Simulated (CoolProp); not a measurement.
The fluid at 249.06 K and 0.217 MPa flows at 5.3 m/s in a round tube of 2 mm bore and 15 µm roughness, fully developed (64/Re and Nu = 3.66 if laminar; Colebrook and Gnielinski if turbulent). The same conditions are run with several fluids, on thermodynamics alone (safety and materials aside).

Model: reference Helmholtz-energy equation of state of each fluid (c-C4F8 (RC318): Platzer 1990; n-butane: Bücker 2006; R236EA: Rui 2013; R1234ze(E): Thol 2016; n-hexane: Thol 2019), in CoolProp. The equations of Platzer and Polt are older, rougher fits.

Q: Rank c-C4F8 (RC318), n-butane, R236EA, R1234ze(E), n-hexane by Reynolds number, highest first.

A: R1234ze(E) (39200), n-butane (25300), c-C4F8 (RC318) (22500), R236EA (19500), n-hexane (14300)

| fluid | Darcy friction factor | pressure drop (Pa/m) | heat-transfer coefficient (W/(m² K)) | mass flow (kg/h) |
|---|---|---|---|---|
| c-C4F8 (RC318) | 0.0374 | 441000 | 9340 | 101 |
| n-butane | 0.0371 | 163000 | 12900 | 37.5 |
| R236EA | 0.0378 | 418000 | 10600 | 94.2 |
| R1234ze(E) | 0.0362 | 333000 | 15000 | 78.4 |
| n-hexane | 0.0389 | 191000 | 9640 | 41.9 |

Transport values come from each fluid's own correlations; those of c-C4F8 (RC318), R236EA, R1234ze(E) are estimates that may be off by 10 % or more.
